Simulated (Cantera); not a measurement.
**Silicon oxide and oxynitride deposition: TEOS + H2O**

A closed system holds: 1 mol TEOS, 0.19 mol H2O.

Equilibrium computed with Cantera from the NASA thermochemical tables; the gas is ideal and each condensed phase is pure. Candidate condensed phases: C, C6H6, C7H8, C8H18, H2O, Si, SiC, SiO2; 123 gas species. The feed counts by its element totals alone. Mutual solubility and eutectic melting of coexisting phases are not modelled. The tables hold silica as quartz up to 1696 K and as liquid above; real silica turns to tridymite and cristobalite and melts near 1996 K. Gases not in the tables: Si(OH)4. Equilibrium is a limit: real reactors are often held back by kinetics, nucleation or transport.

Stable condensed phases:

```
T in K \ P in Pa
              5     13     36     98    260    710   1900   5100  14000  37000 100000
   1975       A      A      A      A      A      A      A      A      A      A      A
   1875       A      A      A      A      A      A      A      A      A      A      A
   1775       A      A      A      A      A      A      A      A      A      A      A
   1675       A      A      A      A      A      A      A      A      A      A      B
   1575       A      A      A      A      A      A      A      A      A      B      C
   1475       A      A      A      A      A      A      A      A      C      C      C
   1375       A      A      A      A      A      A      C      C      C      C      C
   1275       A      A      A      A      C      C      C      C      C      C      C
   1175       A      B      C      C      C      C      C      C      C      C      C
   1075       C      C      C      C      C      C      C      C      C      C      C
    975       C      C      C      C      C      C      C      C      C      C      C
    875       C      C      C      C      C      C      C      C      C      C      C
```

A: C + SiC; B: C + SiC + SiO2; C: C + SiO2.
